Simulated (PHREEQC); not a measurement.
PHREEQC input (ion-association model, wateq4f.dat):

```
SOLUTION 1
  temp 20
  units mol/kgw
  pH 7 charge
  N(5) 0.1952
  Cu(2) 0.0026
  Cl 0.00018
  Fe(3) 6e-05
END
```

Output (species under 1e-12 mol/kgw left out):

```
Initial solution 1.

-----------------------------Solution composition------------------------------

	Elements           Molality       Moles

	Cl                1.800e-04   1.800e-04
	Cu(2)             2.600e-03   2.600e-03
	Fe(3)             6.000e-05   6.000e-05
	N(5)              1.952e-01   1.952e-01

----------------------------Description of solution----------------------------

                                       pH  =   0.819      Charge balance
                                       pe  =   4.000
                        Activity of water  =   0.993
                 Ionic strength (mol/kgw)  =   1.982e-01
                       Mass of water (kg)  =   1.000e+00
                 Total alkalinity (eq/kg)  =  -1.901e-01
                       Temperature (°C)  =  20.00
                  Electrical balance (eq)  =   2.948e-16
 Percent error, 100*(Cat-|An|)/(Cat+|An|)  =   0.00
                               Iterations  =  14
                                  Total H  = 1.112024e+02
                                  Total O  = 5.609182e+01

----------------------------Distribution of species----------------------------

                                               Log       Log       Log    mole V
   Species          Molality    Activity  Molality  Activity     Gamma  cm³/mol

   H+              1.900e-01   1.518e-01    -0.721    -0.819    -0.097      0.00
   H2O             5.551e+01   9.934e-01     1.744    -0.003     0.000     18.05
Cl            1.800e-04
   Cl-             1.796e-04   1.283e-04    -3.746    -3.892    -0.146     (0)
   CuCl+           3.213e-07   2.316e-07    -6.493    -6.635    -0.142     (0)
   FeCl+2          8.599e-08   2.592e-08    -7.066    -7.586    -0.521     (0)
   FeCl2+          2.332e-11   1.746e-11   -10.632   -10.758    -0.126     (0)
   CuCl2           1.443e-11   1.510e-11   -10.841   -10.821     0.020     (0)
Cu(2)         2.600e-03
   Cu+2            2.600e-03   8.604e-04    -2.585    -3.065    -0.480     (0)
   CuCl+           3.213e-07   2.316e-07    -6.493    -6.635    -0.142     (0)
   CuOH+           7.809e-11   5.629e-11   -10.107   -10.250    -0.142     (0)
   CuCl2           1.443e-11   1.510e-11   -10.841   -10.821     0.020     (0)
Fe(3)         6.000e-05
   Fe+3            5.910e-05   7.861e-06    -4.228    -5.105    -0.876     (0)
   FeOH+2          8.164e-07   2.461e-07    -6.088    -6.609    -0.521     (0)
   FeCl+2          8.599e-08   2.592e-08    -7.066    -7.586    -0.521     (0)
   Fe(OH)2+        5.876e-10   4.397e-10    -9.231    -9.357    -0.126     (0)
   Fe2(OH)2+4      2.066e-10   2.012e-12    -9.685   -11.696    -2.012     (0)
   FeCl2+          2.332e-11   1.746e-11   -10.632   -10.758    -0.126     (0)
N(5)          1.952e-01
   NO3-            1.952e-01   1.361e-01    -0.710    -0.866    -0.157     (0)

------------------------------Saturation indices-------------------------------

  Phase               SI** log IAP   log K(293 K,   1 atm)

  Atacamite       -15.15     -7.58    7.57  Cu2(OH)3Cl
  Cu(OH)2         -10.26     -1.43    8.83  Cu(OH)2
  Cu2(OH)3NO3     -14.01     -4.55    9.46  Cu2(OH)3NO3
  Fe(OH)2.7Cl.3    -1.03     -4.07   -3.04  Fe(OH)2.7Cl0.3
  Fe(OH)3(a)       -7.55     -2.66    4.89  Fe(OH)3
  Goethite         -1.84     -2.65   -0.82  FeOOH
  H2(g)            -9.64    -12.77   -3.13  H2
  H2O(g)           -1.64     -0.00    1.64  H2O
  Hematite         -1.68     -5.31   -3.62  Fe2O3
  Maghemite       -11.69     -5.31    6.39  Fe2O3
  Melanothallite  -14.73    -10.85    3.88  CuCl2
  O2(g)           -65.64    -68.50   -2.85  O2
  Tenorite         -9.24     -1.43    7.81  CuO

**For a gas, SI = log10(fugacity). Fugacity = pressure * phi / 1 atm.
  For ideal gases, phi = 1.
```

Precipitation was switched off in this run. Rows of some solids may be left out of the saturation table. The pe isn't typed and stays at its default of 4, so the indices of metals, sulfur and redox gases mean little.
